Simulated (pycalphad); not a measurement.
Source of the numbers: pycalphad with the COST 507 light-alloy database (1999); pressure 1 atm. These are 1990s assessments: newer ones move some temperatures and phases.

**Al-9.16Si-1.27C (at.%): equilibrium cooling sequence**

```
T (K)                    phases above                  phases below
-------  ----------------------------  ----------------------------
1538.9                 AL4C3 + liquid      AL4C3 + AL8SIC7 + liquid
1529.2       AL4C3 + AL8SIC7 + liquid              AL8SIC7 + liquid
969.3                AL8SIC7 + liquid    AL4SIC4 + AL8SIC7 + liquid
953.4      AL4SIC4 + AL8SIC7 + liquid              AL4SIC4 + liquid
872.8                AL4SIC4 + liquid        AL4SIC4 + fcc + liquid
850.1          AL4SIC4 + fcc + liquid  AL4SIC4 + diamond (Si) + fcc
698 ± 1  AL4SIC4 + diamond (Si) + fcc  AL8SIC7 + diamond (Si) + fcc
```

Changes were sought between steps of 40 K, so a narrower field can be missed. At the top of the range, 1850 K, the alloy is not yet fully liquid: it holds liquid + AL4C3.

Database names, with the compositions (at.%) that they take in these runs: AL4C3: Al 57 C 43 Si 0; AL8SIC7: Al 50 C 44 Si 6; AL4SIC4: Al 44 C 44 Si 11.
